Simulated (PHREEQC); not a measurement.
PHREEQC input (Pitzer model, pitzer.dat):

```
SOLUTION 1
  temp 25
  units mol/kgw
  pH 7 charge
  Cl 1.4
  Li 1.2
  Na 0.2
END
```

Output:

```
Initial solution 1.

-----------------------------Solution composition------------------------------

	Elements           Molality       Moles

	Cl                1.400e+00   1.400e+00
	Li                1.200e+00   1.200e+00
	Na                2.000e-01   2.000e-01

----------------------------Description of solution----------------------------

                                       pH  =   6.729      Charge balance
                                       pe  =   4.000
    Specific Conductance (µS/cm,  25°C)  = 95529
                        Density (g/cm³)  =   1.03245
                               Volume (L)  =   1.02916
                        Activity of water  =   0.948
                 Ionic strength (mol/kgw)  =   1.400e+00
                       Mass of water (kg)  =   1.000e+00
                 Total alkalinity (eq/kg)  =   1.276e-16
                       Temperature (°C)  =  25.00
                  Electrical balance (eq)  =  -2.425e-14
 Percent error, 100*(Cat-|An|)/(Cat+|An|)  =  -0.00
                               Iterations  =   6
                         Gamma iterations  =   4
                      Osmotic coefficient  =   1.04919
                         Density of water  =   0.99704
                                  Total H  = 1.110124e+02
                                  Total O  = 5.550622e+01

----------------------------Distribution of species----------------------------

                                                    MacInnes  MacInnes
                                MacInnes       Log       Log       Log    mole V
   Species          Molality    Activity  Molality  Activity     Gamma  cm³/mol

   OH-             1.542e-07   5.140e-08    -6.812    -7.289    -0.477     -1.50
   H+              1.542e-07   1.868e-07    -6.812    -6.729     0.083      0.00
   H2O             5.551e+01   9.485e-01     1.744    -0.023     0.000     18.07
Cl            1.400e+00
   Cl-             1.400e+00   8.216e-01     0.146    -0.085    -0.231     19.10
Li            1.200e+00
   Li+             1.200e+00   1.345e+00     0.079     0.129     0.049     -0.43
Na            2.000e-01
   Na+             2.000e-01   1.777e-01    -0.699    -0.750    -0.051     -0.11

------------------------------Saturation indices-------------------------------

  Phase               SI** log IAP   log K(298 K,   1 atm)

  H2O(g)           -1.53     -0.02    1.50  H2O
  Halite           -2.42     -0.84    1.58  NaCl

**For a gas, SI = log10(fugacity). Fugacity = pressure * phi / 1 atm.
  For ideal gases, phi = 1.
```

This is a speciation only: nothing precipitates in the calculation. Rows of some solids may be left out of the saturation table. The pe isn't typed and stays at its default of 4, so the indices of metals, sulfur and redox gases mean little.
